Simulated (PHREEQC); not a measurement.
Consider water at 20 °C with 0.097 mol NaHS, 0.162 mol NaHCO3 and 3.8e-05 mol NaAsO2 per kg of water. Closed to the air; pH follows from the charge balance.

All values are PHREEQC results (ion-association model, wateq4f.dat), not measurements.

Precipitation was switched off in this run.

Question: Predict the pH, activity of water.

Answer: pH 8.22; activity of water 0.991.

Question: In which forms is C present?

Answer: HCO3- 90 %, NaHCO3 6.3 %, NaCO3- 1.6 %, CO3-2 1.6 %, CO2 0.9 % of the C.

The polysulfide entries of wateq4f.dat were taken out for this run.
